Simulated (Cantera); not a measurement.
Input: 1 mol CCl₄, 0.77 mol H₂, equilibrated at 1648 K and 0.640 bar.

These are equilibrium values from Cantera (NASA tables, ideal gas, pure condensed phases), not measurements of a reactor. The numbers say what is thermodynamically allowed, not how fast it happens.

| species | before | after |
|---|---|---|
| HCl | 0.526 | 0.504 |
| Cl₂ | 0.365 | 0.310 |
| Cl | 0.109 | 0.185 |
| C₂Cl₂ | 1.56e-5 | 1.33e-5 |
| C(graphite), mol | 1.000 | 1.000 |
Gas species are given as mole fractions.

Task: Which change was made?
A) pressure from 0.640 bar to 0.00133 bar
B) temperature from 1648 K to 2775 K
C) H₂ from 0.77 to 9.1 mol
D) pressure from 0.640 bar to 0.190 bar

Result: D, pressure from 0.640 bar to 0.190 bar
